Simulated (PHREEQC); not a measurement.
PHREEQC input (ion-association model, phreeqc.dat):

```
SOLUTION 1
  temp 15
  units mol/kgw
  pH 7 charge
  N(5) 0.1541
  K 0.0271
  P 0.023
END
```

Output (species under 1e-10 mol/kgw left out):

```
Initial solution 1.

-----------------------------Solution composition------------------------------

	Elements           Molality       Moles

	K                 2.710e-02   2.710e-02
	N(5)              1.541e-01   1.541e-01
	P                 2.300e-02   2.300e-02

----------------------------Description of solution----------------------------

                                       pH  =   0.981      Charge balance
                                       pe  =   4.000
    Specific Conductance (µS/cm,  15°C)  = 36797
                        Density (g/cm³)  =   1.00634
                               Volume (L)  =   1.00662
                        Activity of water  =   0.994
                 Ionic strength (mol/kgw)  =   1.562e-01
                       Mass of water (kg)  =   1.000e+00
                 Total alkalinity (eq/kg)  =  -1.500e-01
                       Temperature (°C)  =  15.00
                  Electrical balance (eq)  =  -7.161e-18
 Percent error, 100*(Cat-|An|)/(Cat+|An|)  =  -0.00
                               Iterations  =  12
                                  Total H  = 1.112084e+02
                                  Total O  = 5.606052e+01

----------------------------Distribution of species----------------------------

                                               Log       Log       Log    mole V
   Species          Molality    Activity  Molality  Activity     Gamma  cm³/mol

   H+              1.291e-01   1.045e-01    -0.889    -0.981    -0.092      0.00
   H2O             5.551e+01   9.943e-01     1.744    -0.002     0.000     18.03
K             2.710e-02
   K+              2.710e-02   1.990e-02    -1.567    -1.701    -0.134      8.92
N(5)          1.541e-01
   NO3-            1.541e-01   1.109e-01    -0.812    -0.955    -0.143     28.72
P             2.300e-02
   H3PO4           2.091e-02   2.168e-02    -1.680    -1.664     0.016     46.78
   H2PO4-          2.086e-03   1.594e-03    -2.681    -2.798    -0.117     33.89
   HPO4-2          2.709e-09   8.934e-10    -8.567    -9.049    -0.482      8.21

------------------------------Saturation indices-------------------------------

  Phase               SI** log IAP   log K(288 K,   1 atm)

  H2(g)            -9.99    -13.07   -3.07  H2
  H2O(g)           -1.77     -0.00    1.77  H2O
  O2(g)           -66.78    -69.59   -2.81  O2

**For a gas, SI = log10(fugacity). Fugacity = pressure * phi / 1 atm.
  For ideal gases, phi = 1.
```

Precipitation was switched off in this run. Rows of some solids may be left out of the saturation table. The pe isn't typed and stays at its default of 4, so the indices of metals, sulfur and redox gases mean little. Solids whose constants lack an enthalpy keep their 25 °C log K in the table.
